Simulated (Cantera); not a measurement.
Feed: 1 mol Si, 3.3 mol HBr, 0.14 mol N2, held at 1575 K and 0.0290 bar.

These are equilibrium values from Cantera (NASA tables, ideal gas, pure condensed phases), not measurements of a reactor. Candidate condensed phases: Br2, Si, Si3N4; 28 gas species. The tables' values for SiBr3, SiBr are old estimates; treat these amounts as uncertain. Equilibrium is a limit: real reactors are often held back by kinetics, nucleation or transport.

Base state: HBr 0.346, H2 0.309, SiBr2 0.275, N2 0.0409, Br 0.0116, SiBr3 0.0106, SiBr4 0.00601, SiHBr3 0.000453 (mole fractions); condensed: gas only.

Task: What changes in the equilibrium state with this change: temperature from 1575 K to 1473.15 K?

Result: 
| species | before | after |
|---|---|---|
| HBr | 0.346 | 0.409 |
| H2 | 0.309 | 0.305 |
| SiBr2 | 0.275 | 0.218 |
| N2 | 0.0409 | 0.0139 |
| SiBr4 | 0.00601 | 0.0284 |
| Br | 0.0116 | 0.00614 |
| SiBr3 | 0.0106 | 0.0173 |
| SiBr | 8.67e-5 | 1.55e-5 |
| H | 0.000136 | 4.11e-5 |
| Si3N4(s), mol | 0 | 0.0476 |
N2 is the only nitrogen source here; it is nearly inert below about 1500 K, so the nitride shown seldom forms there in practice.
